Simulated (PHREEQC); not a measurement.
Part of a PHREEQC output (ion-association model, phreeqc.dat) (species under 1e-09 mol/kgw left out):

```
Initial solution 1.

-----------------------------Solution composition------------------------------

	Elements           Molality       Moles

	F                 1.200e-02   1.200e-02
	Na                1.200e-02   1.200e-02
	P                 6.400e-02   6.400e-02

----------------------------Description of solution----------------------------

                                       pH  =   1.898      Charge balance
                                       pe  =   4.000
    Specific Conductance (µS/cm,  20°C)  = 5174
                        Density (g/cm³)  =   1.00218
                               Volume (L)  =   1.00458
                        Activity of water  =   0.998
                 Ionic strength (mol/kgw)  =   2.636e-02
                       Mass of water (kg)  =   1.000e+00
                 Total alkalinity (eq/kg)  =  -6.400e-02
                       Temperature (°C)  =  20.00
                  Electrical balance (eq)  =   6.105e-15
 Percent error, 100*(Cat-|An|)/(Cat+|An|)  =   0.00
                               Iterations  =  11
                                  Total H  = 1.112044e+02
                                  Total O  = 5.576222e+01

----------------------------Distribution of species----------------------------

                                               Log       Log       Log    mole V
   Species          Molality    Activity  Molality  Activity     Gamma  cm³/mol

   H+              1.436e-02   1.264e-02    -1.843    -1.898    -0.056      0.00
   H2O             5.551e+01   9.983e-01     1.744    -0.001     0.000     18.05
F             1.200e-02
   HF              1.117e-02   1.124e-02    -1.952    -1.949     0.003     12.26
   F-              7.603e-04   6.483e-04    -3.119    -3.188    -0.069     -1.27
   HF2-            3.126e-05   2.681e-05    -4.505    -4.572    -0.067     21.93
   NaF             3.827e-06   3.850e-06    -5.417    -5.415     0.003      7.06
Na            1.200e-02
   Na+             1.200e-02   1.032e-02    -1.921    -1.986    -0.065     -1.57
   NaF             3.827e-06   3.850e-06    -5.417    -5.415     0.003      7.06
   NaHPO4-         2.456e-09   2.121e-09    -8.610    -8.673    -0.064     35.39
P             6.400e-02
   H3PO4           3.843e-02   3.867e-02    -1.415    -1.413     0.003     47.12
   H2PO4-          2.557e-02   2.208e-02    -1.592    -1.656    -0.064     33.46
   HPO4-2          1.915e-07   1.054e-07    -6.718    -6.977    -0.259      7.32
   NaHPO4-         2.456e-09   2.121e-09    -8.610    -8.673    -0.064     35.39

------------------------------Saturation indices-------------------------------

  Phase               SI** log IAP   log K(293 K,   1 atm)

  H2(g)           -11.84    -14.92   -3.09  H2
  H2O(g)           -1.63     -0.00    1.63  H2O
  O2(g)           -61.32    -64.17   -2.85  O2

**For a gas, SI = log10(fugacity). Fugacity = pressure * phi / 1 atm.
  For ideal gases, phi = 1.
```

**Question.** What share of the F does its main species hold, and what mean charge does dissolved F carry?

**Answer.** HF holds 93 % of the F; over all its species the charge per F is -0.07.

This is a speciation only: nothing precipitates in the calculation. Complexes and solids missing from the database can't appear. Rows of some solids may be left out of the saturation table. The pe isn't typed and stays at its default of 4, so the indices of metals, sulfur and redox gases mean little.
